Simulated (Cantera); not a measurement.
Input: 1 mol Si, a varied amount of CO₂, 1 mol H₂, equilibrated at 7.50 Torr.

Method: chemical equilibrium by Gibbs-energy minimisation in Cantera with the NASA 1993 tables (ideal gas, pure condensed phases). Candidate condensed phases: C, C₆H₆, C₇H₈, C₈H₁₈, H₂O, Si, SiC, SiO₂; 123 gas species. Mutual solubility and eutectic melting of coexisting phases are not modelled. The tables hold silica as quartz up to 1696 K and as liquid above; real silica turns to tridymite and cristobalite and melts near 1996 K. The numbers say what is thermodynamically allowed, not how fast it happens.

Stable condensed phases, one row left out:

```
T in K \ n(CO₂) in mol
         0.026 0.047 0.084  0.15  0.27  0.48  0.87   1.6   2.8
   1548      A     A     B     B     B     C     C     C     D
   1498      A     B     B     B     B     B     C     C     D
   1448      B     B     B     B     B     B     C     C     D
   1398      B     B     B     B     B     B     C     E     D
   1298      B     B     B     B     B     B     F     E     D
   1248      B     B     B     B     B     B     F     E     D
   1198      B     B     B     B     B     B     F     E     D
   1148      B     B     B     B     B     B     F     E     D
   1098      B     B     B     B     B     B     F     E     D
```

A: Si + SiC; B: Si + SiC + SiO₂; C: SiC + SiO₂; D: SiO₂; E: C + SiO₂; F: C + SiC + SiO₂.

**Question.** Give the row for 1348 K.

**Answer.** 0.026: Si + SiC + SiO₂; 0.047: Si + SiC + SiO₂; 0.084: Si + SiC + SiO₂; 0.15: Si + SiC + SiO₂; 0.27: Si + SiC + SiO₂; 0.48: Si + SiC + SiO₂; 0.87: C + SiC + SiO₂; 1.6: C + SiO₂; 2.8: SiO₂.
